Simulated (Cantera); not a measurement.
Input: 1 mol Si₃N₄, 0.073 mol CO₂, 74 mol N₂.

Method: chemical equilibrium by Gibbs-energy minimisation in Cantera with the NASA 1993 tables (ideal gas, pure condensed phases). Candidate condensed phases: C, Si, SiC, SiO₂, Si₂N₂O, Si₃N₄; 34 gas species. Mutual solubility and eutectic melting of coexisting phases are not modelled. Kinetics and transport are ignored.

Stable condensed phases, one row left out:

```
T in °C \ P in Pa
            0.10    0.60     3.6      22     130     770    4600   28000  170000 1000000
   1875        A       A       A       A       A       B       B       C       D       D
   1775        A       A       A       A       A       C       C       C       D       E
   1575        A       A       A       C       C       C       F       D       E       E
   1475        A       A       G       C       C       F       D       E       E       H
   1375        A       G       C       C       F       D       E       E       H       H
   1275        C       C       C       F       I       I       I       H       H       H
   1175        C       C       F       I       I       I       H       H       H       H
   1075        C       I       I       I       I       H       H       H       H       H
    975        I       I       I       I       H       H       H       H       H       H
    875        I       I       I       H       H       H       H       H       H       H
```

A: gas only; B: Si; C: Si + SiC; D: Si₃N₄; E: Si₂N₂O + Si₃N₄; F: SiC + Si₃N₄; G: SiC; H: C + Si₂N₂O + Si₃N₄; I: SiC + Si₂N₂O + Si₃N₄.

Task: Give the row for 1675 °C.

Result: 0.10: gas only; 0.60: gas only; 3.6: gas only; 22: gas only; 130: Si + SiC; 770: Si + SiC; 4600: Si + SiC; 28000: Si₃N₄; 170000: Si₂N₂O + Si₃N₄; 1000000: Si₂N₂O + Si₃N₄.
